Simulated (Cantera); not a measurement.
Input (Python, Cantera) and output of one run.

```python
import numpy as np
import cantera as ct

gas_names = [...]  # 151 gases of nasa_gas.yaml made of C, H, N, O, Si
cond_names = """
    C(gr) C6H6(L) C7H8(L) C8H18(L),n-octa H2O(s) H2O(L) Si(cr) Si(L) SiC(b) SiO2(Lqz) SiO2(hqz) SiO2(L)
    Si2N2O(s) Si3N4(a)
""".split()


# ... load() reads the species with a 1 bar reference pressure and builds the phases ...
atoms = {
    'Si': {'Si': 1},
    'NH3': {'N': 1, 'H': 3},
    'CO': {'C': 1, 'O': 1},
}
top_T = {'C(gr)': 4500, 'SiC(b)': 3050, 'Si2N2O(s)': 2100, 'Si3N4(a)': 2400}  # K; cautious upper limits of use, not melting points


# ... equilibrate(T, P, feed) seeds the gas with the atoms and calls Mixture.equilibrate('TP', solver="vcs", rtol=1e-11, max_steps=5000) ...
results = []
feed = {'Si': 1, 'NH3': 10, 'CO': 1.5}  # mol
T = 1825  # K
P = 730  # Pa
mix = equilibrate(T, P, feed)
results.append((T, P, feed, dict(zip(mix.species_names, mix.species_moles))))
print(gas.report(threshold=1e-05))
for i in range(1, mix.n_phases):
    print(f"{mix.phase(i).name:16s} {mix.phase_moles(i):12.5e} mol")
```

It prints:

```
       temperature   1825 K
          pressure   730 Pa
           density   0.00049243 kg/m^3
  mean mol. weight   10.236 kg/kmol
   phase of matter   gas

                          1 kg             1 kmol
                     ---------------   ---------------
          enthalpy        4.0586e+06        4.1543e+07  J
   internal energy        2.5761e+06        2.6369e+07  J
           entropy             24739        2.5322e+05  J/K
    Gibbs function        -4.109e+07       -4.2058e+08  J
 heat capacity c_p            3342.3             34211  J/K
 heat capacity c_v              2530             25897  J/K

                      mass frac. Y      mole frac. X     chem. pot. / RT
                     ---------------   ---------------   ---------------
                CO           0.12679          0.046334           -42.671
                 H        0.00042279         0.0042932           -12.239
               HCN        0.00079897         0.0003026           -33.538
               HNC        3.2046e-05        1.2137e-05           -33.538
                H2           0.13664           0.69374           -24.478
                N2           0.63458           0.23186           -33.017
                Si        0.00042291        0.00015413           -6.7491
               SiH        3.3126e-05        1.1655e-05           -18.988
               SiO           0.10023          0.023272            -44.63
     [ +142 minor]        5.5868e-05        1.4613e-05

C(gr)             0.00000e+00 mol
Si(L)             0.00000e+00 mol
SiC(b)            4.94604e-01 mol
SiO2(L)           0.00000e+00 mol
Si2N2O(s)         0.00000e+00 mol
Si3N4(a)          0.00000e+00 mol
```

Cantera equilibrium calculation (NASA polynomials, part measured and part estimated; ideal gas, pure solids and liquids).
